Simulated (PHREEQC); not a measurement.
PHREEQC input (ion-association model, phreeqc.dat):

```
SOLUTION 1
  temp 40
  units mol/kgw
  pH 7 charge
  S(-2) 0.00035
  Cl 0.28
  Zn 0.14
END
```

Output:

```
Initial solution 1.

-----------------------------Solution composition------------------------------

	Elements           Molality       Moles

	Cl                2.800e-01   2.800e-01
	S(-2)             3.500e-04   3.500e-04
	Zn                1.400e-01   1.400e-01

----------------------------Description of solution----------------------------

                                       pH  =   3.572      Charge balance
                                       pe  =   4.000
    Specific Conductance (µS/cm,  40°C)  = 26932
                        Density (g/cm³)  =   1.00905
                               Volume (L)  =   1.00995
                        Activity of water  =   0.994
                 Ionic strength (mol/kgw)  =   3.462e-01
                       Mass of water (kg)  =   1.000e+00
                 Total alkalinity (eq/kg)  =   2.460e-14
                       Temperature (°C)  =  40.00
                  Electrical balance (eq)  =   9.540e-17
 Percent error, 100*(Cat-|An|)/(Cat+|An|)  =   0.00
                               Iterations  =  11
                                  Total H  = 1.110131e+02
                                  Total O  = 5.550622e+01

----------------------------Distribution of species----------------------------

                                               Log       Log       Log    mole V
   Species          Molality    Activity  Molality  Activity     Gamma  cm³/mol

   H+              3.466e-04   2.678e-04    -3.460    -3.572    -0.112      0.00
   OH-             1.657e-10   1.086e-10    -9.781    -9.964    -0.183     -2.81
   H2O             5.551e+01   9.935e-01     1.744    -0.003     0.000     18.16
Cl            2.800e-01
   Cl-             2.392e-01   1.599e-01    -0.621    -0.796    -0.175     18.86
   ZnCl+           3.004e-02   2.015e-02    -1.522    -1.696    -0.173     -2.95
   ZnCl2           3.301e-03   3.575e-03    -2.481    -2.447     0.035     77.90
   ZnCl3-          1.042e-03   6.988e-04    -2.982    -3.156    -0.173     15.98
   ZnCl4-2         2.645e-04   6.273e-05    -3.578    -4.203    -0.625    150.35
   ZnOHCl          4.526e-07   4.901e-07    -6.344    -6.310     0.035     (0)
H(0)          8.131e-19
   H2              4.066e-19   4.403e-19   -18.391   -18.356     0.035     28.59
O(0)          0.000e+00
   O2              0.000e+00   0.000e+00   -51.099   -51.064     0.035     31.40
S(-2)         3.500e-04
   Zn(HS)2         1.728e-04   1.872e-04    -3.762    -3.728     0.035     (0)
   H2S             4.301e-06   4.658e-06    -5.366    -5.332     0.035     37.21
   HS-             4.478e-09   2.935e-09    -8.349    -8.532    -0.183     21.65
   Zn(HS)3-        1.096e-11   7.943e-12   -10.960   -11.100    -0.140     (0)
   S-2             1.485e-17   3.522e-18   -16.828   -17.453    -0.625     (0)
Zn            1.400e-01
   Zn+2            1.052e-01   2.494e-02    -0.978    -1.603    -0.625    -25.06
   ZnCl+           3.004e-02   2.015e-02    -1.522    -1.696    -0.173     -2.95
   ZnCl2           3.301e-03   3.575e-03    -2.481    -2.447     0.035     77.90
   ZnCl3-          1.042e-03   6.988e-04    -2.982    -3.156    -0.173     15.98
   ZnCl4-2         2.645e-04   6.273e-05    -3.578    -4.203    -0.625    150.35
   Zn(HS)2         1.728e-04   1.872e-04    -3.762    -3.728     0.035     (0)
   ZnOHCl          4.526e-07   4.901e-07    -6.344    -6.310     0.035     (0)
   ZnOH+           4.136e-07   2.998e-07    -6.383    -6.523    -0.140     (0)
   Zn(HS)3-        1.096e-11   7.943e-12   -10.960   -11.100    -0.140     (0)
   Zn(OH)2         3.992e-12   4.323e-12   -11.399   -11.364     0.035     (0)
   Zn(OH)3-        6.998e-20   5.073e-20   -19.155   -19.295    -0.140     (0)
   Zn(OH)4-2       1.080e-28   2.983e-29   -27.966   -28.525    -0.559     (0)

------------------------------Saturation indices-------------------------------

  Phase               SI** log IAP   log K(313 K,   1 atm)

  H2(g)           -15.23    -18.36   -3.13  H2
  H2O(g)           -1.14     -0.00    1.14  H2O
  H2S(g)           -4.14    -12.10   -7.96  H2S
  O2(g)           -48.08    -51.06   -2.98  O2
  Sphalerite        4.77     -6.56  -11.33  ZnS
  Sulfur            5.26      9.81    4.55  S
  Zn(OH)2(e)       -5.96      5.54   11.50  Zn(OH)2

**For a gas, SI = log10(fugacity). Fugacity = pressure * phi / 1 atm.
  For ideal gases, phi = 1.
```

Precipitation was switched off in this run. The solution is supersaturated, for example in Sphalerite (slow to form), so a real one may precipitate; this is no full list. Complexes and solids missing from the database can't appear. Away from 25 °C the constants follow the database's enthalpies or fits; those with neither stay at their 25 °C values. Rows of some solids may be left out of the saturation table. The pe isn't typed and stays at its default of 4, so the indices of metals, sulfur and redox gases mean little. The printed conductance leaves out ions that have no diffusion coefficient in the database. Solids whose constants lack an enthalpy keep their 25 °C log K in the table.
